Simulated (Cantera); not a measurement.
A perfectly stirred reactor is fed with C2H4 : O2 : N2 = 1 : 2 : 7.52 (molar parts), at 0.360 bar; it is adiabatic with a 325 K inlet, and is followed from long to short residence time, starting on the burning branch (τ in s: 0.18, 0.078, 0.033, 0.014, 0.006, 0.0025, 0.0011, 0.00046, 0.0002, 8.3e-05, 3.5e-05, 1.5e-05, 6.3e-06).

Detailed kinetics in Cantera: GRI-Mech 3.0 (53 species, 325 reactions). GRI-Mech 3.0 was tuned for natural gas; its chemistry of ethylene as a main component is partial and can be far from experiment.

Question: What does this change do: O2 2 to 1.5 parts?

Answer: 
```csv
quantity,before,after
"blow-out, bracketed by the residence times tried","burning at 0.200 ms, out at 83.0 µs","burning at 1.10 ms, out at 0.460 ms"
x(C2H4) at τ = 0.180 s,2.04e-6,0.000135
x(O2) at τ = 0.180 s,0.000132,0.000517
x(HO2) at τ = 0.180 s,2.45e-8,5.48e-8
x(OH) at τ = 0.180 s,0.00153,2.54e-5
x(NO2) at τ = 0.180 s,2.41e-9,2.28e-11
x(C2H4) at τ = 1.10 ms,0.000155,0.00675
x(O2) at τ = 1.10 ms,0.00273,0.0177
x(HO2) at τ = 1.10 ms,4.13e-7,1.83e-5
x(OH) at τ = 1.10 ms,0.00344,0.000134
x(NO2) at τ = 1.10 ms,2.22e-9,3.56e-10
```
